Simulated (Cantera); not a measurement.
Input (Python, Cantera) and output of one run.

```python
import numpy as np
import cantera as ct

gas_names = """
    C CCL CCL2 CCL3 CCL4 CH CHCL CHCL3 CH2 CH2CL2 CH3 CH3CL CH4 C2 C2CL2 C2CL4 C2CL6 C2H C2HCL
    C2H2,acetylene C2H2,vinylidene C2H3,vinyl C2H4 C2H5 C2H6 C3 C3H3,propargyl C3H4,allene C3H4,propyne
    C3H4,cyclo- C3H5,allyl C3H6,propylene C3H6,cyclo- C3H7,n-propyl C3H7,i-propyl C3H8 C4 C4H2
    C4H4,1,3-cyclo- C4H6,butadiene C4H6,2-butyne C4H6,cyclo- C4H8,1-butene C4H8,cis2-buten
    C4H8,tr2-butene C4H8,isobutene C4H8,cyclo- C4H9,n-butyl C4H9,i-butyl C4H9,s-butyl C4H9,t-butyl
    C4H10,isobutane C4H10,n-butane C5 C5H6,1,3cyclo- C5H8,cyclo- C5H10,1-pentene C5H10,cyclo-
    C5H11,pentyl C5H11,t-pentyl C5H12,n-pentane C5H12,i-pentane CH3C(CH3)2CH3 C6H2 C6H5,phenyl C6H6
    C6H10,cyclo- C6H12,1-hexene C6H12,cyclo- C6H13,n-hexyl C7H7,benzyl C7H8 C7H14,1-heptene
    C7H15,n-heptyl C7H16,n-heptane C8H8,styrene C8H10,ethylbenz C8H16,1-octene C8H17,n-octyl
    C8H18,isooctane C8H18,n-octane C9H19,n-nonyl C10H8,naphthale C10H21,n-decyl C12H9,o-bipheny
    C12H10,bipheny CL CL2 H HCL H2 Si SiC SiC2 SiC4H12 SiCL SiCL2 SiCL3 SiCL4 SiH SiHCL3 SiH2 SiH2CL2
    SiH3 SiH3CL SiH4 Si2 Si2C Si3
""".split()
cond_names = """
    C(gr) C6H6(L) C7H8(L) C8H18(L),n-octa Si(cr) Si(L) SiC(b)
""".split()


def load(file, names, dense=False):
    # The tables refer to 1 bar. Condensed volumes are neglected.
    table = {s.name: s for s in ct.Species.list_from_file(file)}
    out = []
    for n in names:
        d = dict(table[n].input_data)
        d["thermo"] = dict(d["thermo"], **{"reference-pressure": 1e5})
        if dense:
            d["equation-of-state"] = {"model": "constant-volume", "density": "1e6 g/cm^3"}
        out.append(ct.Species.from_dict(d))
    return out


gas = ct.Solution(thermo="ideal-gas", species=load("nasa_gas.yaml", gas_names))
cond = {s.name: ct.Solution(thermo="fixed-stoichiometry", species=[s], name=s.name)
        for s in load("nasa_condensed.yaml", cond_names, dense=True)}
atoms = {
    'SiH2Cl2': {'Si': 1, 'H': 2, 'CL': 2},
    'C2H2': {'C': 2, 'H': 2},
    'H2': {'H': 2},
}
top_T = {'C(gr)': 4500, 'SiC(b)': 3050}  # K; cautious upper limits of use, not melting points


def equilibrate(T, P, feed):
    n = {}
    for name, mol in feed.items():
        for a, k in atoms[name].items():
            n[a] = n.get(a, 0.0) + k * mol
    gas.TPX = T, P, n
    mass = sum(n.values()) * gas.mean_molecular_weight
    gas.equilibrate("TP")
    valid = [c for c in cond.values() if c.min_temp <= T <= top_T.get(c.name, c.max_temp)]
    mix = ct.Mixture([(gas, mass / gas.mean_molecular_weight)] + [(c, 0.0) for c in valid])
    mix.T, mix.P = T, P
    mix.equilibrate("TP", solver="vcs", rtol=1e-11, max_steps=5000)
    return mix


results = []
feed = {'SiH2Cl2': 1, 'C2H2': 1, 'H2': 29}  # mol
P = 63000  # Pa
for T in [1498, 1598, 1698, 1798, 1898, 1998, 2098]:
    mix = equilibrate(T, P, feed)
    results.append((T, P, feed, dict(zip(mix.species_names, mix.species_moles))))

top = {s: max(r[3][s] / sum(r[3][g] for g in gas_names) for r in results) for s in gas_names}
cols = sorted((s for s in top if top[s] > 0.0001), key=lambda s: -top[s])[:8]
seen = [c for c in cond_names if any(r[3].get(c, 0) > 1e-12 for r in results)]
print("log10 of partial pressures in bar; condensed amounts in mol")
print(f"{'T/K':>10s}" + "".join(f"{s[:9]:>10s}" for s in cols + seen))
for T, P, feed, n in results:
    ng = sum(n[g] for g in gas_names)
    print(f"{T:10.4g}" + "".join(f"{np.log10(max(n[s] / ng * P / 1e5, 1e-99)):10.3f}" for s in cols)
          + "".join(f"{n.get(c, 0):10.4g}" for c in seen))
```

It prints:

```
log10 of partial pressures in bar; condensed amounts in mol
       T/K        H2       HCL         H       CH4 C2H2,acet     SiCL2        CL     C(gr)    SiC(b)
      1498    -0.229    -1.406    -4.880    -3.045    -5.284    -4.218    -6.150    0.9575     0.996
      1598    -0.229    -1.407    -4.388    -3.242    -4.799    -4.029    -5.668    0.9745    0.9947
      1698    -0.229    -1.408    -3.954    -3.415    -4.371    -3.865    -5.242    0.9833    0.9926
      1798    -0.229    -1.409    -3.568    -3.569    -3.992    -3.720    -4.864    0.9857      0.99
      1898    -0.229    -1.411    -3.222    -3.706    -3.654    -3.593    -4.526    0.9805    0.9866
      1998    -0.230    -1.413    -2.910    -3.829    -3.350    -3.481    -4.221    0.9641    0.9824
      2098    -0.231    -1.416    -2.627    -3.941    -3.076    -3.382    -3.946    0.9309    0.9769
```

Equilibrium computed with Cantera from the NASA thermochemical tables; the gas is ideal and each condensed phase is pure. The tables' values for SiCl, SiCl3 are old estimates; treat these amounts as uncertain. Gases not in the tables: Si2H6 and higher silanes.
